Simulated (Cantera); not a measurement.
A Cantera script and what it prints.

```python
import numpy as np
import cantera as ct

gas_names = """
    NO N2O N Li NO2
""".split()
cond_names = """
    Li(cr) Li(L) Li2O(s) Li2O(L)
""".split()


# ... load() reads the species with a 1 bar reference pressure and builds the phases ...
species = {s.name: s for s in load("nasa_gas.yaml", gas_names) + load("nasa_condensed.yaml", cond_names)}
# Each term lists the table entries of one substance; the one whose range holds T is used.
reactions = {
    '2 Li + 2 NO(g) = Li2O + N2O(g)':
        [(-2, ['Li(cr)', 'Li(L)']), (-2, ['NO']), (1, ['Li2O(s)', 'Li2O(L)']), (1, ['N2O'])],
    'N(g) + 2 Li2O = 4 Li(g) + NO2(g)':
        [(-1, ['N']), (-2, ['Li2O(s)', 'Li2O(L)']), (4, ['Li']), (1, ['NO2'])],
}


def pick(names, T):
    return next(species[n] for n in names if species[n].thermo.min_temp <= T <= species[n].thermo.max_temp)


results = []
for label, terms in reactions.items():
    print(label)
    print("     T/K   dH/kJ  dS/(J/K)   dG/kJ   log10 K")
    for T in [300, 798, 898, 998, 1098, 1198, 1298, 1398, 1498, 1598]:
        used = [(nu, pick(names, T)) for nu, names in terms]
        dH = sum(nu * s.thermo.h(T) for nu, s in used) / 1e6
        dS = sum(nu * s.thermo.s(T) for nu, s in used) / 1e3
        dG = dH - T * dS / 1e3
        logK = -dG * 1e6 / (ct.gas_constant * T * np.log(10))
        results.append((label, T, dH, dS, dG, logK, [s.name for _, s in used]))
        print(f"{T:8g} {dH:8.1f} {dS:8.1f} {dG:8.1f} {logK:8.2f}")
```

Result:

```
2 Li + 2 NO(g) = Li2O + N2O(g)
     T/K   dH/kJ  dS/(J/K)   dG/kJ   log10 K
     300   -699.7   -221.9   -633.1   110.23
     798   -706.8   -239.2   -515.9    33.77
     898   -705.7   -238.0   -492.0    28.62
     998   -704.3   -236.5   -468.3    24.51
    1098   -702.2   -234.9   -444.3    21.14
    1198   -700.2   -233.2   -420.9    18.35
    1298   -698.0   -231.4   -397.7    16.00
    1398   -695.7   -229.7   -374.6    14.00
    1498   -693.2   -227.9   -351.7    12.26
    1598   -690.6   -226.3   -329.0    10.75
N(g) + 2 Li2O = 4 Li(g) + NO2(g)
     T/K   dH/kJ  dS/(J/K)   dG/kJ   log10 K
     300   1396.1    566.1   1226.3  -213.51
     798   1379.1    535.6    951.7   -62.29
     898   1374.1    529.7    898.4   -52.26
     998   1368.6    523.9    845.8   -44.27
    1098   1362.0    518.4    792.8   -37.72
    1198   1355.6    512.8    741.3   -32.32
    1298   1348.9    507.4    690.3   -27.78
    1398   1341.8    502.2    639.8   -23.90
    1498   1334.5    497.1    589.8   -20.57
    1598   1327.0    492.2    540.4   -17.66
```

Standard-state values (1 bar) from the NASA 1993 polynomials, evaluated with Cantera. Condensed species are held in their standard states even where they would react or evaporate.
